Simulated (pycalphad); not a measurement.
Source of the numbers: pycalphad with the COST 507 light-alloy database (1999); pressure 1 atm. These are 1990s assessments: newer ones move some temperatures and phases. Amounts are mole fractions of atoms.

Question: Give the equilibrium state of Ti-14.85Si (at.%) at 1550 K.

Answer: BCC_A2, fraction 0.667, with 4.5 Si at.%; SI3TI5, fraction 0.333, with 35.7 Si at.%.

Question: Give the equilibrium state of Ti-14.85Si (at.%) at 1000 K.

Answer: SITI3, fraction 0.587, with 25.0 Si at.%; HCP_A3, fraction 0.413, with 0.45 Si at.%.

Database names, with the compositions (at.%) that they take in these runs: SI3TI5: Ti 64 Si 36; SITI3: Ti 75 Si 25. BCC_A2 is bcc; HCP_A3 is hcp.
